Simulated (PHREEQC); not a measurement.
Part of a PHREEQC output (ion-association model, wateq4f.dat) (species under 1e-09 mol/kgw left out):

```
Initial solution 1.

-----------------------------Solution composition------------------------------

	Elements           Molality       Moles

	Cl                4.400e-04   4.400e-04
	Cs                9.100e-04   9.100e-04
	F                 9.610e-03   9.610e-03
	Si                1.000e-03   1.000e-03

----------------------------Description of solution----------------------------

                                       pH  =   2.652      Charge balance
                                       pe  =   4.000
                        Activity of water  =   1.000
                 Ionic strength (mol/kgw)  =   4.242e-03
                       Mass of water (kg)  =   1.000e+00
                 Total alkalinity (eq/kg)  =  -9.140e-03
                       Temperature (°C)  =  25.00
                  Electrical balance (eq)  =  -1.093e-13
 Percent error, 100*(Cat-|An|)/(Cat+|An|)  =  -0.00
                               Iterations  =  16
                                  Total H  = 1.110179e+02
                                  Total O  = 5.550640e+01

----------------------------Distribution of species----------------------------

                                               Log       Log       Log    mole V
   Species          Molality    Activity  Molality  Activity     Gamma  cm³/mol

   H+              2.378e-03   2.230e-03    -2.624    -2.652    -0.028      0.00
   H2O             5.551e+01   9.999e-01     1.744    -0.000     0.000     18.07
Cl            4.400e-04
   Cl-             4.400e-04   4.098e-04    -3.357    -3.387    -0.031     (0)
Cs            9.100e-04
   Cs+             9.100e-04   8.482e-04    -3.041    -3.071    -0.031     (0)
F             9.610e-03
   HF              2.892e-03   2.895e-03    -2.539    -2.538     0.000     (0)
   SiF6-2          9.541e-04   7.237e-04    -3.020    -3.140    -0.120     (0)
   F-              9.293e-04   8.655e-04    -3.032    -3.063    -0.031     (0)
   H2F2            2.182e-05   2.184e-05    -4.661    -4.661     0.000     (0)
   HF2-            1.032e-05   9.613e-06    -4.986    -5.017    -0.031     (0)
Si            1.000e-03
   SiF6-2          9.541e-04   7.237e-04    -3.020    -3.140    -0.120     (0)
   H4SiO4          4.592e-05   4.596e-05    -4.338    -4.338     0.000     (0)

------------------------------Saturation indices-------------------------------

  Phase               SI** log IAP   log K(298 K,   1 atm)

  Chalcedony       -0.79     -4.34   -3.55  SiO2
  Cristobalite     -0.75     -4.34   -3.59  SiO2
  H2(g)           -13.30    -16.45   -3.15  H2
  H2O(g)           -1.51     -0.00    1.51  H2O
  O2(g)           -56.58    -59.47   -2.89  O2
  Quartz           -0.36     -4.34   -3.98  SiO2
  Silicagel        -1.32     -4.34   -3.02  SiO2
  SiO2(a)          -1.63     -4.34   -2.71  SiO2

**For a gas, SI = log10(fugacity). Fugacity = pressure * phi / 1 atm.
  For ideal gases, phi = 1.
```

Question: What share of the Si does its main species hold, and what mean charge does dissolved Si carry?

Answer: SiF6-2 holds 95 % of the Si; over all its species the charge per Si is -1.91.

This is a speciation only: nothing precipitates in the calculation. Complexes and solids missing from the database can't appear. SiF6-2 is the database's only silicon fluoride. Rows of some solids may be left out of the saturation table. The pe isn't typed and stays at its default of 4, so the indices of metals, sulfur and redox gases mean little.
